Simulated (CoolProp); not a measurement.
The fluid at 429.34 K and 8.85 MPa is throttled through a valve to 1.4 MPa with no heat exchange. The same conditions are run with several fluids, on thermodynamics alone (safety and materials aside).

Values from CoolProp's reference Helmholtz-energy equation of state of each fluid (ethylene: Smukala 2000; R124: de Vries 1995; vinyl chloride: Thol 2022; isobutene: Lemmon 2005; R1234ze(Z): Akasaka 2019).

Task: Rank ethylene, R124, vinyl chloride, isobutene, R1234ze(Z) by temperature change (K), highest first.

Result: ethylene (-31.4), R1234ze(Z) (-54.5), isobutene (-69.8), vinyl chloride (-81.1), R124 (-81.6)

```json
[
 {"fluid": "ethylene", "final phase": "gas", "final density (kg/m³)": "12.2"},
 {"fluid": "R124", "final phase": "two-phase, vapour fraction 0.976", "final density (kg/m³)": "92.3"},
 {"fluid": "vinyl chloride", "final phase": "two-phase, vapour fraction 0.564", "final density (kg/m³)": "63.5"},
 {"fluid": "isobutene", "final phase": "two-phase, vapour fraction 0.740", "final density (kg/m³)": "46.4"},
 {"fluid": "R1234ze(Z)", "final phase": "two-phase, vapour fraction 0.578", "final density (kg/m³)": "119"}
]
```
